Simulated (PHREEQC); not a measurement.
Part of a PHREEQC output (ion-association model, phreeqc.dat) (species under 1e-09 mol/kgw left out):

```
Initial solution 1.

-----------------------------Solution composition------------------------------

	Elements           Molality       Moles

	Cl                6.400e-03   6.400e-03
	Mg                3.200e-03   3.200e-03
	Na                1.120e-01   1.120e-01
	S(6)              5.600e-02   5.600e-02
	Si                2.000e-04   2.000e-04

----------------------------Description of solution----------------------------

                                       pH  =   6.869      Charge balance
                                       pe  =   4.000
    Specific Conductance (µS/cm,  25°C)  = 9688
                        Density (g/cm³)  =   1.00442
                               Volume (L)  =   1.00384
                        Activity of water  =   0.997
                 Ionic strength (mol/kgw)  =   1.550e-01
                       Mass of water (kg)  =   1.000e+00
                 Total alkalinity (eq/kg)  =  -9.736e-18
                       Temperature (°C)  =  25.00
                  Electrical balance (eq)  =  -1.388e-17
 Percent error, 100*(Cat-|An|)/(Cat+|An|)  =  -0.00
                               Iterations  =   6
                                  Total H  = 1.110132e+02
                                  Total O  = 5.573102e+01

----------------------------Distribution of species----------------------------

                                               Log       Log       Log    mole V
   Species          Molality    Activity  Molality  Activity     Gamma  cm³/mol

   H+              1.676e-07   1.354e-07    -6.776    -6.869    -0.093      0.00
   OH-             1.025e-07   7.456e-08    -6.989    -7.127    -0.138     -3.60
   H2O             5.551e+01   9.971e-01     1.744    -0.001     0.000     18.07
Cl            6.400e-03
   Cl-             6.400e-03   4.701e-03    -2.194    -2.328    -0.134     18.41
Mg            3.200e-03
   MgSO4           1.764e-03   1.828e-03    -2.754    -2.738     0.015      5.84
   Mg+2            1.436e-03   5.234e-04    -2.843    -3.281    -0.438    -21.00
   MgOH+           1.800e-08   1.400e-08    -7.745    -7.854    -0.109     (0)
Na            1.120e-01
   Na+             1.042e-01   7.930e-02    -0.982    -1.101    -0.119     -1.00
   NaSO4-          7.773e-03   5.921e-03    -2.109    -2.228    -0.118     17.04
S(6)          5.600e-02
   SO4-2           4.646e-02   1.490e-02    -1.333    -1.827    -0.494     15.88
   NaSO4-          7.773e-03   5.921e-03    -2.109    -2.228    -0.118     17.04
   MgSO4           1.764e-03   1.828e-03    -2.754    -2.738     0.015      5.84
   HSO4-           2.587e-07   1.961e-07    -6.587    -6.708    -0.120     40.61
Si            2.000e-04
   H4SiO4          1.997e-04   2.069e-04    -3.700    -3.684     0.015     52.08
   H3SiO4-         3.058e-07   2.254e-07    -6.515    -6.647    -0.132     28.32

------------------------------Saturation indices-------------------------------

  Phase               SI** log IAP   log K(298 K,   1 atm)

  Chalcedony       -0.13     -3.68   -3.55  SiO2
  Chrysotile       -8.20     24.00   32.20  Mg3Si2O5(OH)4
  H2(g)           -21.79    -24.89   -3.10  H2
  H2O(g)           -1.50     -0.00    1.50  H2O
  Halite           -5.00     -3.43    1.57  NaCl
  O2(g)           -39.72    -42.61   -2.89  O2
  Quartz            0.30     -3.68   -3.98  SiO2
  Sepiolite        -5.90      9.86   15.76  Mg2Si3O7.5OH:3H2O
  Sepiolite(d)     -8.80      9.86   18.66  Mg2Si3O7.5OH:3H2O
  SiO2(a)          -0.97     -3.68   -2.71  SiO2
  Talc             -4.76     16.64   21.40  Mg3Si4O10(OH)2

**For a gas, SI = log10(fugacity). Fugacity = pressure * phi / 1 atm.
  For ideal gases, phi = 1.
```

Q: What share of the Na does its main species hold, and what mean charge does dissolved Na carry?

A: Na+ holds 93 % of the Na; over all its species the charge per Na is 0.86.

No solid was allowed to form. Examples of supersaturated solids here: Quartz (slow to form). Others may be too. Rows of some solids may be left out of the saturation table. The pe isn't typed and stays at its default of 4, so the indices of metals, sulfur and redox gases mean little.
